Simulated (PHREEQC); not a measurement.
Na2CO3 is added in steps, without added water, to 1 kg of water holding 0.061 mol CsOH and 0.0019 mol K2SiO3, at 20 °C. O2 is buffered at 0.21 atm. CO2 is held at log p = -2 (atm). Only these solids could form: Chalcedony, Nahcolite, Natron.

Base run: PHREEQC, ion-association model, wateq4f.dat. Each further column changes one thing. The table gives CO3-2 (mol/kgw).

```tsv
Na2CO3 added (mol)	base	K2SiO3 replaced by K2SO4 at the same molality	0.0025 mol/kgw H2SO4 added	CsOH from 0.061 to 0.0671 mol/kgw	no solid may form
0	0.00150	0.00134	0.00129	(withheld)	0.00149
0.02125	0.00393	0.00368	0.00361	(withheld)	0.00392
0.0425	0.00716	0.00685	0.00675	(withheld)	0.00714
0.06375	0.0109	0.0106	0.0105	0.0116	0.0109
0.085	0.0150	0.0147	0.0145	(withheld)	0.0150
0.1062	0.0194	0.0190	0.0188	(withheld)	0.0194
0.1275	0.0239	0.0234	0.0233	(withheld)	0.0238
0.1487	0.0284	0.0279	0.0278	(withheld)	0.0283
0.17	0.0329	0.0325	0.0323	0.0338	0.0329
```

Question: Fill in the missing entries.

Answer: 
- 0, CsOH from 0.061 to 0.0671 mol/kgw: 0.00180
- 0.02125, CsOH from 0.061 to 0.0671 mol/kgw: 0.00438
- 0.0425, CsOH from 0.061 to 0.0671 mol/kgw: 0.00773
- 0.085, CsOH from 0.061 to 0.0671 mol/kgw: 0.0158
- 0.1062, CsOH from 0.061 to 0.0671 mol/kgw: 0.0202
- 0.1275, CsOH from 0.061 to 0.0671 mol/kgw: 0.0247
- 0.1487, CsOH from 0.061 to 0.0671 mol/kgw: 0.0292

 In at least one series the solution becomes supersaturated in solids that the run did not let form, among them Chalcedony. Solids allowed in the column 'K2SiO3 replaced by K2SO4 at the same molality': Mirabilite, Nahcolite, Natron. Solids allowed in the column '0.0025 mol/kgw H2SO4 added': Chalcedony, Mirabilite, Nahcolite, Natron.
